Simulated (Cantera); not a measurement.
A Cantera script and its output.

```python
import numpy as np
import cantera as ct

gas = ct.Solution("gri30.yaml")
gas.TPX = 350, 101325, {'C2H4': 1, 'O2': 2.14, 'N2': 8.06}
flame = ct.FreeFlame(gas, width=0.04)
flame.set_refine_criteria(ratio=3, slope=0.08, curve=0.16)
flame.transport_model = "mixture-averaged"
flame.solve(loglevel=0, auto=True)
z, T = flame.grid, flame.T
thick = (T[-1] - T[0]) / np.gradient(T, z).max()
show = ['C2H4', 'O2', 'CO2', 'H2', 'C2H6', 'CH4']
print(f"laminar burning velocity  {flame.velocity[0] * 100:.3f} cm/s")
print(f"burnt temperature         {T[-1]:.1f} K")
print(f"thermal thickness         {thick * 1e3:.4f} mm")
print(f"grid points               {len(z)}")
z0 = z[flame.heat_release_rate.argmax()]
print(f"{'z/mm':>9s}{'T/K':>9s}{'u/(m/s)':>9s}" + "".join(f"{s:>11s}" for s in show))
rows = []
for k in (-3, -2, -1.5, -1, -0.5, -0.25, 0, 0.25, 0.5, 1, 2, 4, 8):
    zz = z0 + k * thick
    rows.append([k * thick, np.interp(zz, z, T), np.interp(zz, z, flame.velocity),
                 *(np.interp(zz, z, flame.X[gas.species_index(s)]) for s in show)])
    print(f"{rows[-1][0] * 1e3:9.3f}{rows[-1][1]:9.1f}{rows[-1][2]:9.3f}" + "".join(f"{x:11.3e}" for x in rows[-1][3:]))
```

It prints:

```
laminar burning velocity  104.482 cm/s
burnt temperature         2269.0 K
thermal thickness         0.2355 mm
grid points               152
     z/mm      T/K  u/(m/s)       C2H4         O2        CO2         H2       C2H6        CH4
   -0.707    350.0    1.046  8.923e-02  1.910e-01  1.613e-08  6.261e-04  1.574e-09  9.424e-08
   -0.471    350.3    1.047  8.913e-02  1.907e-01  1.704e-07  1.881e-03  1.761e-08  7.271e-07
   -0.353    352.0    1.055  8.891e-02  1.902e-01  2.036e-06  4.210e-03  2.300e-07  5.422e-06
   -0.236    371.1    1.119  8.807e-02  1.879e-01  3.638e-05  1.014e-02  4.606e-06  5.407e-05
   -0.118    692.5    2.139  7.568e-02  1.620e-01  1.695e-03  2.405e-02  2.586e-04  9.115e-04
   -0.059   1143.2    3.612  5.106e-02  1.207e-01  6.227e-03  3.242e-02  5.042e-04  2.098e-03
    0.000   1570.4    5.079  2.163e-02  7.442e-02  1.357e-02  3.917e-02  1.855e-04  2.164e-03
    0.059   1856.1    6.088  4.841e-03  4.038e-02  2.209e-02  4.099e-02  1.945e-05  1.153e-03
    0.118   2009.9    6.619  5.831e-04  2.053e-02  3.068e-02  3.939e-02  9.934e-07  3.911e-04
    0.236   2100.5    6.899  2.711e-06  5.940e-03  4.473e-02  3.697e-02  2.171e-09  2.335e-05
    0.471   2129.4    6.957  1.460e-10  1.989e-03  5.653e-02  3.839e-02  2.688e-14  7.670e-08
    0.942   2153.7    7.017  3.056e-14  1.381e-03  5.988e-02  3.955e-02  1.171e-19  2.141e-11
    1.884   2183.6    7.100  2.319e-18  9.728e-04  6.019e-02  3.963e-02  7.906e-24  6.027e-14
```

Cantera simulation using GRI-Mech 3.0 (53 species, 325 reactions); the numbers are that mechanism's predictions, not measurements. GRI-Mech 3.0 was tuned for natural gas; its chemistry of ethylene as a main component is partial and can be far from experiment. Burning velocities carry a grid error of a few per cent, more on coarse grids.
